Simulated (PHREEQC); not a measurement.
A solution holds 0.049 mol/kgw AlCl3, 0.0079 mol/kgw CdBr2 and 0.029 mol/kgw (CH3)4NCl, at 25 °C. Closed to the air; pH follows from the charge balance.

Model: ion-association model, phreeqc.dat, run in PHREEQC.

Task: Give the saturation index SI = log(IAP/K) of Gibbsite (Al(OH)3), Al(OH)3(a) (Al(OH)3), before anything precipitates. Which could form?

Result: Gibbsite -0.18; Al(OH)3(a) -2.87. All of them are undersaturated. (pH 3.41.)

(CH3)4N+ isn't in the database: it is added as a free cation with an ion size of 4 Å.
